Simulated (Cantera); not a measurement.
Cantera with NASA thermochemical tables; ideal gases at 1 bar, condensed phases pure. Values are per mole of reaction as written; species without (g) are pure solids or liquids, kept so even where they would boil at 1 bar. VN, VO: taken at fixed stoichiometry.

### Question
Between 750 and 1550 K, where is each reaction favourable under standard conditions?
- 9 H₂(g) + 4 V + 6 NO(g) ⇌ 2 V₂O₃ + 6 NH₃(g)
- NH₃(g) + 2 VO₂(g) ⇌ VO + VN + 3 OH(g)

### Answer
- 9 H₂(g) + 4 V + 6 NO(g) ⇌ 2 V₂O₃ + 6 NH₃(g): ΔG° is -2340 kJ at 750 K and -1335 kJ at 1550 K; it stays negative (K > 1). ΔH° is -3263 kJ and ΔS° -1243 J/K at 1550 K.
- NH₃(g) + 2 VO₂(g) ⇌ VO + VN + 3 OH(g): ΔG° is 41 kJ at 750 K and 72 kJ at 1550 K; it stays positive (K < 1). ΔH° is 33 kJ and ΔS° -25 J/K at 1550 K.
